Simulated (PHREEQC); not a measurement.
Predominance of Al at 40 °C: total Al 2e-06 mol/kgw, in an inert sodium salt; pH is set by adding NaOH or an inert acid, and the ionic strength runs from 0.10 to 0.15 mol/kgw over the map. No CO2 enters from the air. The second axis is log10 of total F in mol/kgw; Al is present as Al, under 0.21 atm of O2. Solids allowed: Gibbsite. Others were left out.  Each point names the form that holds most of the Al.

Model: ion-association model, wateq4f.dat, run in PHREEQC.

```
log total F | pH from 2 to 12 in steps of 0.62
  -2.6 | D  D  D  D  D  D  D  D  D  B  A  A  A  A  A  A  A
 -3.02 | E  D  D  D  D  D  D  D  B  B  A  A  A  A  A  A  A
 -3.43 | E  E  D  D  D  D  D  D  B  B  A  A  A  A  A  A  A
 -3.85 | E  E  E  E  E  E  E  B  B  B  A  A  A  A  A  A  A
 -4.27 | F  E  E  E  E  E  E  B  B  B  A  A  A  A  A  A  A
 -4.68 | F  F  E  E  E  E  B  B  B  B  A  A  A  A  A  A  A
  -5.1 | F  F  F  F  F  F  B  B  B  B  A  A  A  A  A  A  A
 -5.52 | C  F  F  F  F  B  B  B  B  B  A  A  A  A  A  A  A
 -5.93 | C  C  C  C  F  B  B  B  B  B  A  A  A  A  A  A  A
 -6.35 | C  C  C  C  C  B  B  B  B  B  A  A  A  A  A  A  A
 -6.77 | C  C  C  C  C  B  B  B  B  B  A  A  A  A  A  A  A
 -7.18 | C  C  C  C  C  B  B  B  B  B  A  A  A  A  A  A  A
  -7.6 | C  C  C  C  C  B  B  B  B  B  A  A  A  A  A  A  A
```

Key: A = Al(OH)4-, B = Gibbsite (solid), C = Al+3, D = AlF3 (aq), E = AlF2+, F = AlF+2.

Phases and species missing from the database can't appear, and slow reactions may keep a real system off this map. Away from 25 °C the constants follow the database's enthalpies or fits; those with neither stay at their 25 °C values. Fluoro complexes past AlF4- and FeF3 are missing from the database.
